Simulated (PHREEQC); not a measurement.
PHREEQC input (ion-association model, phreeqc.dat):

```
SOLUTION 1
  temp 31
  units mol/kgw
  pH 7 charge
  C(4) 0.0013
  Na 0.00515
  Cl 0.00055
END
```

Output (species under 1e-10 mol/kgw left out):

```
Initial solution 1.

-----------------------------Solution composition------------------------------

	Elements           Molality       Moles

	C(4)              1.300e-03   1.300e-03
	Cl                5.500e-04   5.500e-04
	Na                5.150e-03   5.150e-03

----------------------------Description of solution----------------------------

                                       pH  =  11.093      Charge balance
                                       pe  =   4.000
    Specific Conductance (µS/cm,  31°C)  = 935
                        Density (g/cm³)  =   0.99559
                               Volume (L)  =   1.00468
                        Activity of water  =   1.000
                 Ionic strength (mol/kgw)  =   6.124e-03
                       Mass of water (kg)  =   1.000e+00
                 Total alkalinity (eq/kg)  =   4.600e-03
                       Total CO2 (mol/kg)  =   1.300e-03
                       Temperature (°C)  =  31.00
                  Electrical balance (eq)  =  -1.139e-13
 Percent error, 100*(Cat-|An|)/(Cat+|An|)  =  -0.00
                               Iterations  =   8
                                  Total H  = 1.110147e+02
                                  Total O  = 5.551225e+01

----------------------------Distribution of species----------------------------

                                               Log       Log       Log    mole V
   Species          Molality    Activity  Molality  Activity     Gamma  cm³/mol

   OH-             2.129e-03   1.956e-03    -2.672    -2.709    -0.037     -3.87
   H2O             5.551e+01   9.998e-01     1.744    -0.000     0.000     18.10
C(4)          1.300e-03
   CO3-2           1.072e-03   7.740e-04    -2.970    -3.111    -0.142     -4.76
   HCO3-           1.292e-04   1.191e-04    -3.889    -3.924    -0.035     25.12
   NaCO3-          9.806e-05   9.016e-05    -4.009    -4.045    -0.036     -0.50
   NaHCO3          3.007e-07   3.012e-07    -6.522    -6.521     0.001      1.80
   CO2             2.024e-09   2.026e-09    -8.694    -8.693     0.001     34.72
Cl            5.500e-04
   Cl-             5.500e-04   5.053e-04    -3.260    -3.296    -0.037     18.25
Na            5.150e-03
   Na+             5.052e-03   4.650e-03    -2.297    -2.333    -0.036     -1.12
   NaCO3-          9.806e-05   9.016e-05    -4.009    -4.045    -0.036     -0.50
   NaHCO3          3.007e-07   3.012e-07    -6.522    -6.521     0.001      1.80

------------------------------Saturation indices-------------------------------

  Phase               SI** log IAP   log K(304 K,   1 atm)

  CO2(g)           -7.16     -8.69   -1.54  CO2
  H2(g)           -30.25    -33.36   -3.11  H2
  H2O(g)           -1.35     -0.00    1.35  H2O
  Halite           -7.20     -5.63    1.57  NaCl
  O2(g)           -20.83    -23.76   -2.93  O2

**For a gas, SI = log10(fugacity). Fugacity = pressure * phi / 1 atm.
  For ideal gases, phi = 1.
```

No solid was allowed to form. Species that the database lacks are ignored. Rows of some solids may be left out of the saturation table. The pe isn't typed and stays at its default of 4, so the indices of metals, sulfur and redox gases mean little.
